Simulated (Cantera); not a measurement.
# Reactions in the system Cr-H-N-O

Standard-state values (1 bar) from the NASA 1993 polynomials, evaluated with Cantera. Values are per mole of reaction as written; species without (g) are pure solids or liquids, kept so even where they would boil at 1 bar.

4 CrN + H2O2(g) = H2(g) + 2 NO(g) + 2 Cr2N

```json
[
 {"T (K)": "523", "ΔH° (kJ)": "534.7", "ΔS° (J/K)": "292.4", "ΔG° (kJ)": "381.8", "log10 K": "-38.13"},
 {"T (K)": "623", "ΔH° (kJ)": "534.4", "ΔS° (J/K)": "291.9", "ΔG° (kJ)": "352.6", "log10 K": "-29.56"},
 {"T (K)": "723", "ΔH° (kJ)": "534.2", "ΔS° (J/K)": "291.5", "ΔG° (kJ)": "323.4", "log10 K": "-23.36"},
 {"T (K)": "823", "ΔH° (kJ)": "534.0", "ΔS° (J/K)": "291.4", "ΔG° (kJ)": "294.2", "log10 K": "-18.67"},
 {"T (K)": "923", "ΔH° (kJ)": "534.2", "ΔS° (J/K)": "291.5", "ΔG° (kJ)": "265.1", "log10 K": "-15.00"},
 {"T (K)": "1023", "ΔH° (kJ)": "534.6", "ΔS° (J/K)": "292.0", "ΔG° (kJ)": "235.9", "log10 K": "-12.05"},
 {"T (K)": "1123", "ΔH° (kJ)": "535.2", "ΔS° (J/K)": "292.6", "ΔG° (kJ)": "206.7", "log10 K": "-9.61"},
 {"T (K)": "1223", "ΔH° (kJ)": "536.1", "ΔS° (J/K)": "293.3", "ΔG° (kJ)": "177.4", "log10 K": "-7.58"},
 {"T (K)": "1323", "ΔH° (kJ)": "537.3", "ΔS° (J/K)": "294.2", "ΔG° (kJ)": "148.0", "log10 K": "-5.84"},
 {"T (K)": "1423", "ΔH° (kJ)": "538.7", "ΔS° (J/K)": "295.3", "ΔG° (kJ)": "118.6", "log10 K": "-4.35"}
]
```

NH3(g) + O3(g) + Cr = CrN + 3 OH(g)

| T (K) | ΔH° (kJ) | ΔS° (J/K) | ΔG° (kJ) | log10 K |
|---|---|---|---|---|
| 523 | -88.4 | 150.5 | -167.1 | 16.69 |
| 623 | -86.7 | 153.4 | -182.3 | 15.28 |
| 723 | -85.5 | 155.2 | -197.7 | 14.28 |
| 823 | -84.7 | 156.2 | -213.3 | 13.54 |
| 923 | -84.2 | 156.8 | -228.9 | 12.96 |
| 1023 | -84.0 | 157.0 | -244.6 | 12.49 |
| 1123 | -84.0 | 157.0 | -260.3 | 12.11 |
| 1223 | -84.2 | 156.9 | -276.0 | 11.79 |
| 1323 | -84.6 | 156.6 | -291.7 | 11.52 |
| 1423 | -85.2 | 156.1 | -307.3 | 11.28 |
